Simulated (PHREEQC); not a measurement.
Part of a PHREEQC output (ion-association model, phreeqc.dat) (species under 1e-09 mol/kgw left out):

```
Initial solution 1.

-----------------------------Solution composition------------------------------

	Elements           Molality       Moles

	C(4)              1.900e-02   1.900e-02
	K                 1.200e-03   1.200e-03
	N(5)              1.200e-03   1.200e-03
	S(6)              2.600e-03   2.600e-03

----------------------------Description of solution----------------------------

                                       pH  =   2.374      Charge balance
                                       pe  =   4.000
    Specific Conductance (µS/cm,  25°C)  = 1975
                        Density (g/cm³)  =   0.99750
                               Volume (L)  =   1.00372
                        Activity of water  =   1.000
                 Ionic strength (mol/kgw)  =   7.743e-03
                       Mass of water (kg)  =   1.000e+00
                 Total alkalinity (eq/kg)  =  -5.200e-03
                       Total CO2 (mol/kg)  =   1.900e-02
                       Temperature (°C)  =  25.00
                  Electrical balance (eq)  =   2.381e-12
 Percent error, 100*(Cat-|An|)/(Cat+|An|)  =   0.00
                               Iterations  =   8
                                  Total H  = 1.110176e+02
                                  Total O  = 5.555822e+01

----------------------------Distribution of species----------------------------

                                               Log       Log       Log    mole V
   Species          Molality    Activity  Molality  Activity     Gamma  cm³/mol

   H+              4.584e-03   4.223e-03    -2.339    -2.374    -0.036      0.00
   H2O             5.551e+01   9.995e-01     1.744    -0.000     0.000     18.07
C(4)          1.900e-02
   CO2             1.898e-02   1.902e-02    -1.722    -1.721     0.001     34.43
   (CO2)2          6.627e-06   6.639e-06    -5.179    -5.178     0.001     68.87
   HCO3-           2.189e-06   2.002e-06    -5.660    -5.699    -0.039     24.75
K             1.200e-03
   K+              1.189e-03   1.082e-03    -2.925    -2.966    -0.041      9.06
   KSO4-           1.141e-05   1.044e-05    -4.943    -4.981    -0.039     34.16
N(5)          1.200e-03
   NO3-            1.200e-03   1.091e-03    -2.921    -2.962    -0.041     29.54
S(6)          2.600e-03
   SO4-2           1.971e-03   1.372e-03    -2.705    -2.863    -0.157     14.73
   HSO4-           6.179e-04   5.635e-04    -3.209    -3.249    -0.040     40.33
   KSO4-           1.141e-05   1.044e-05    -4.943    -4.981    -0.039     34.16

------------------------------Saturation indices-------------------------------

  Phase               SI** log IAP   log K(298 K,   1 atm)

  CO2(g)           -0.25     -1.72   -1.47  CO2
  H2(g)           -12.80    -15.90   -3.10  H2
  H2O(g)           -1.50     -0.00    1.50  H2O
  O2(g)           -57.69    -60.58   -2.89  O2

**For a gas, SI = log10(fugacity). Fugacity = pressure * phi / 1 atm.
  For ideal gases, phi = 1.
```

**Question.** What share of the S does its main species hold, and what mean charge does dissolved S carry?

**Answer.** SO4-2 holds 76 % of the S; over all its species the charge per S is -1.76.

No solid was allowed to form. Rows of some solids may be left out of the saturation table. The pe isn't typed and stays at its default of 4, so the indices of metals, sulfur and redox gases mean little.
